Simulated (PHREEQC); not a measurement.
Part of a PHREEQC output (ion-association model, phreeqc.dat) (species under 1e-09 mol/kgw left out):

```
Initial solution 1.

-----------------------------Solution composition------------------------------

	Elements           Molality       Moles

	Cl                5.811e-02   5.811e-02
	Cu(2)             2.900e-02   2.900e-02
	Na                1.100e-04   1.100e-04

----------------------------Description of solution----------------------------

                                       pH  =   4.140      Charge balance
                                       pe  =   4.000
    Specific Conductance (µS/cm,  60°C)  = 9784
                        Density (g/cm³)  =   0.98672
                               Volume (L)  =   1.01742
                        Activity of water  =   0.999
                 Ionic strength (mol/kgw)  =   7.458e-02
                       Mass of water (kg)  =   1.000e+00
                 Total alkalinity (eq/kg)  =  -9.605e-16
                       Temperature (°C)  =  60.00
                  Electrical balance (eq)  =  -7.987e-14
 Percent error, 100*(Cat-|An|)/(Cat+|An|)  =  -0.00
                               Iterations  =   7
                                  Total H  = 1.110126e+02
                                  Total O  = 5.550630e+01

----------------------------Distribution of species----------------------------

                                               Log       Log       Log    mole V
   Species          Molality    Activity  Molality  Activity     Gamma  cm³/mol

   H+              8.754e-05   7.250e-05    -4.058    -4.140    -0.082      0.00
   OH-             1.725e-09   1.330e-09    -8.763    -8.876    -0.113     -3.56
   H2O             5.551e+01   9.986e-01     1.744    -0.001     0.000     18.32
Cl            5.811e-02
   Cl-             5.180e-02   4.014e-02    -1.286    -1.396    -0.111     18.36
   CuCl+           6.032e-03   4.691e-03    -2.220    -2.329    -0.109     -5.02
   CuCl2           1.395e-04   1.419e-04    -3.855    -3.848     0.007     58.02
   CuCl3-          4.527e-08   3.521e-08    -7.344    -7.453    -0.109     (0)
Cu(2)         2.900e-02
   Cu+2            2.274e-02   9.367e-03    -1.643    -2.028    -0.385    -26.65
   CuCl+           6.032e-03   4.691e-03    -2.220    -2.329    -0.109     -5.02
   CuCl2           1.395e-04   1.419e-04    -3.855    -3.848     0.007     58.02
   Cu2(OH)2+2      4.290e-05   1.633e-05    -4.368    -4.787    -0.420     (0)
   CuOH+           1.659e-06   1.290e-06    -5.780    -5.889    -0.109     (0)
   CuCl3-          4.527e-08   3.521e-08    -7.344    -7.453    -0.109     (0)
   Cu(OH)2         3.649e-08   3.712e-08    -7.438    -7.430     0.007     (0)
Na            1.100e-04
   Na+             1.100e-04   8.688e-05    -3.959    -4.061    -0.102      0.04

------------------------------Saturation indices-------------------------------

  Phase               SI** log IAP   log K(333 K,   1 atm)

  H2(g)           -16.43    -19.56   -3.14  H2
  H2O(g)           -0.71     -0.00    0.71  H2O
  Halite           -7.05     -5.46    1.60  NaCl
  O2(g)           -40.08    -43.14   -3.06  O2

**For a gas, SI = log10(fugacity). Fugacity = pressure * phi / 1 atm.
  For ideal gases, phi = 1.
```

What share of the Cl does its main species hold, and what mean charge does dissolved Cl carry?

Cl- holds 89 % of the Cl; over all its species the charge per Cl is -0.79.

Precipitation was switched off in this run. Constants without temperature data keep their 25 °C values here. Rows of some solids may be left out of the saturation table. The pe isn't typed and stays at its default of 4, so the indices of metals, sulfur and redox gases mean little. The printed conductance leaves out ions that have no diffusion coefficient in the database. Solids whose constants lack an enthalpy keep their 25 °C log K in the table.
